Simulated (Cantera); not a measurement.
An isothermal, constant-pressure homogeneous reactor starts with 0.775 % CH2O, 4.24 % O2, 90.1 % N2, 4.87 % CH4, equivalence ratio 2.5, at 1025 K and 10.0 bar.

Cantera simulation using GRI-Mech 3.0 (53 species, 325 reactions); the numbers are that mechanism's predictions, not measurements. The temperature is held fixed by assumption; the heat of reaction is taken as removed at once.

x: mole fraction; the columns are a selection and need not sum to one.

```
t (s)       x CH2O      x O2    x C2H4      x OH     x CO2    x H2O2
--------  --------  --------  --------  --------  --------  --------
0.000100   0.00775    0.0424    <1e-12  2.30e-10  3.46e-11   1.71e-6
0.000226   0.00774    0.0423  1.49e-11   1.29e-9  8.17e-10   9.05e-6
0.000511   0.00766    0.0423  5.47e-10         ?         ?         ?
0.00115    0.00705    0.0416   3.51e-8   7.07e-8   1.98e-6  0.000349
0.00261    0.00386    0.0365   7.94e-6   4.11e-7   9.66e-5   0.00100
0.00589    0.00178    0.0251  0.000192   2.36e-7  0.000810  0.000306
0.0133     0.00120    0.0163  0.000456   1.02e-7   0.00197   9.97e-5
0.0301           ?         ?         ?         ?         ?         ?
0.0679    0.000364   0.00386  0.000793   8.99e-9   0.00513   4.27e-6
0.153     0.000155   0.00179  0.000833   2.07e-9   0.00613   6.51e-7
0.347      5.61e-5  0.000778  0.000839  5.30e-10   0.00678   1.10e-7
0.784      1.69e-5  0.000295  0.000832  1.38e-10   0.00715   1.81e-8
1.77       4.58e-6  0.000103  0.000827  3.96e-11   0.00733   2.82e-9
4.00       1.27e-6   3.44e-5  0.000826  1.49e-11   0.00741  4.51e-10
```

### Question
Fill in the missing entries.

### Answer

- 0.000511, x OH: 9.18e-9
- 0.000511, x CO2: 3.29e-8
- 0.000511, x H2O2: 5.55e-5
- 0.0301, x CH2O: 0.000733
- 0.0301, x O2: 0.00847
- 0.0301, x C2H4: 0.000681
- 0.0301, x OH: 4.01e-8
- 0.0301, x CO2: 0.00363
- 0.0301, x H2O2: 2.82e-5
